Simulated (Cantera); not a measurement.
A freely propagating, adiabatic, planar premixed flame of C2H6 : O2 : N2 = 1 : 3.18 : 15.6 (molar parts), equivalence ratio 1.1, unburnt at 600 K and 54000 Pa; mixture-averaged transport, grid criteria slope 0.08 and curve 0.16, no radiation.

Cantera simulation using GRI-Mech 3.0 (53 species, 325 reactions); the numbers are that mechanism's predictions, not measurements. Burning velocities carry a grid error of a few per cent, more on coarse grids.

Question: How do the results move with these cheaper or finer settings: unity-Lewis-number transport; multicomponent transport; multicomponent+Soret transport; grid criteria slope 0.5, curve 1; grid criteria slope 0.25, curve 0.5; grid criteria slope 0.03, curve 0.06?

Answer: 
```json
[
 {"setting": "as above", "laminar burning velocity": "107 cm/s", "thermal thickness": "0.635 mm", "peak x(CH2O)": "0.00182", "peak x(CH3)": "0.00337", "grid points": "148"},
 {"setting": "unity-Lewis-number transport", "laminar burning velocity": "70.7 cm/s", "thermal thickness": "0.816 mm", "peak x(CH2O)": "0.00126", "peak x(CH3)": "0.00206", "grid points": "145"},
 {"setting": "multicomponent transport", "laminar burning velocity": "107 cm/s", "thermal thickness": "0.643 mm", "peak x(CH2O)": "0.00183", "peak x(CH3)": "0.00337", "grid points": "148"},
 {"setting": "multicomponent+Soret transport", "laminar burning velocity": "107 cm/s", "thermal thickness": "0.642 mm", "peak x(CH2O)": "0.00187", "peak x(CH3)": "0.00332", "grid points": "148"},
 {"setting": "grid criteria slope 0.5, curve 1", "laminar burning velocity": "119 cm/s", "thermal thickness": "0.712 mm", "peak x(CH2O)": "0.00181", "peak x(CH3)": "0.00322", "grid points": "49"},
 {"setting": "grid criteria slope 0.25, curve 0.5", "laminar burning velocity": "112 cm/s", "thermal thickness": "0.665 mm", "peak x(CH2O)": "0.00180", "peak x(CH3)": "0.00334", "grid points": "73"},
 {"setting": "grid criteria slope 0.03, curve 0.06", "laminar burning velocity": "106 cm/s", "thermal thickness": "0.635 mm", "peak x(CH2O)": "0.00182", "peak x(CH3)": "0.00335", "grid points": "347"}
]
```
The base run took very roughly 11 core-seconds.
Unity Lewis numbers drop preferential diffusion, which matters most where H2 and H carry the flame; Soret adds thermal diffusion.
